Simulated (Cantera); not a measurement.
Gas-phase reforming

An isothermal, constant-pressure homogeneous reactor starts with CH4 : H2O = 1 : 4 (molar parts), at 1798 K and 1.00 bar.

Model: GRI-Mech 3.0 (53 species, 325 reactions), integrated in Cantera.

| t (s) | x CH4 | x H2O | x CH2 | x CH2CO | x H2O2 | x HCO |
|---|---|---|---|---|---|---|
| 0.000100 | 0.189 | 0.796 | 1.89e-6 | 1.92e-7 | 1.31e-10 | 4.95e-8 |
| 0.000239 | 0.169 | 0.785 | 2.35e-6 | 6.84e-6 | 1.73e-10 | 1.11e-7 |
| 0.000572 | 0.134 | 0.758 | 1.75e-6 | 4.94e-5 | 1.37e-10 | 7.97e-8 |
| 0.00137 | 0.0939 | 0.723 | 1.29e-6 | 9.64e-5 | 1.09e-10 | 4.98e-8 |
| 0.00327 | 0.0575 | 0.686 | 9.51e-7 | 0.000116 | 9.35e-11 | 3.11e-8 |
| 0.00782 | 0.0330 | 0.642 | 6.85e-7 | 0.000111 | 8.09e-11 | 2.01e-8 |
| 0.0187 | 0.0219 | 0.586 | 4.51e-7 | 7.85e-5 | 6.05e-11 | 1.51e-8 |
| 0.0447 | 0.0166 | 0.519 | 2.55e-7 | 4.01e-5 | 3.87e-11 | 1.41e-8 |
| 0.107 | 0.0108 | 0.457 | 1.15e-7 | 1.39e-5 | 2.49e-11 | 1.52e-8 |
| 0.256 | 0.00459 | 0.416 | 3.49e-8 | 2.33e-6 | 1.84e-11 | 1.63e-8 |
| 0.612 | 0.000680 | 0.403 | 4.16e-9 | 7.11e-8 | 1.65e-11 | 1.63e-8 |
| 1.46 | 6.00e-6 | 0.402 | 3.61e-11 | 2.10e-10 | 1.66e-11 | 1.65e-8 |
| 3.50 | 5.07e-9 | 0.402 | <1e-12 | <1e-12 | 1.67e-11 | 1.65e-8 |
| 8.36 | 5.01e-9 | 0.402 | <1e-12 | <1e-12 | 1.67e-11 | 1.65e-8 |
| 20.0 | 5.01e-9 | 0.402 | <1e-12 | <1e-12 | 1.67e-11 | 1.65e-8 |
x: mole fraction; the columns are a selection and need not sum to one.

Equilibrium at this temperature and pressure: CH4 5.96e-9, H2O 0.402, CH2 <1e-12, CH2CO <1e-12, H2O2 1.67e-11, HCO 1.65e-8 (gas phase only).
